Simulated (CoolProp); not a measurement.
A single-stage vapour-compression cycle with the fluid: evaporating at 258.15 K (dew point), condensing at 279.15 K (bubble point), superheat 10 K, subcooling 2 K, compressor efficiency 0.65, no pressure losses. The same conditions are run with several fluids, on thermodynamics alone (safety and materials aside).

Values from CoolProp's reference Helmholtz-energy equation of state of each fluid (R1336mzz(Z): McLinden 2020; hydrogen chloride: Thol 2018; cis-2-butene: Lemmon 2005; dimethyl ether: Wu 2011; R134a: Tillner-Roth 1994; R1234ze(E): Thol 2016).

| fluid | cooling COP | pressure ratio | discharge temperature (K) | refrigerating effect (kJ/kg) | volumetric capacity (kJ/m³) |
|---|---|---|---|---|---|
| R1336mzz(Z) | 7.56 | 2.89 | 297.0 | 171 | 145 |
| hydrogen chloride | 6.64 | 1.76 | 328.9 | 320 | 10700 |
| cis-2-butene | 7.53 | 2.37 | 307.7 | 405 | 486 |
| dimethyl ether | 7.44 | 2.15 | 310.7 | 424 | 1390 |
| R134a | 7.40 | 2.21 | 303.2 | 193 | 1520 |
| R1234ze(E) | 7.44 | 2.24 | 298.6 | 177 | 1130 |
